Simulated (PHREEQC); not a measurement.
3.9 g of hydrous ferric oxide (600 m²/g; 0.2 weak and 0.005 strong sites per Fe, Dzombak-Morel constants, diffuse double layer) in 1 kg of water with 0.005 mol/kgw of an inert sodium salt and 0.00032 mol/kgw CaCl2, 0.00012 mol/kgw Na2HAsO4 and 4.6e-05 mol/kgw CuCl2, at 25 °C; the pH is set by adding NaOH or the inert anion's acid. O2 is buffered at 0.21 atm. CO2 from the air is kept out. Nothing may precipitate in this run.

The series has 13 steps of pH, from 4 to 10.

Equilibrium calculation in PHREEQC: ion-association model, wateq4f.dat.

Q: Near which pH is half of the Ca sorbed, and on which side is more sorbed?

A: Near pH 7.8, with more sorbed at higher pH.

Q: Near which pH is half of the Cu sorbed, and on which side is more sorbed?

A: Near pH 4.2, with more sorbed at higher pH.

Species that the database lacks are ignored. The database has no arsenate complexes of Cu, Ca. The database's constant for dissolved Cu(OH)2 is higher than later reviews accept.
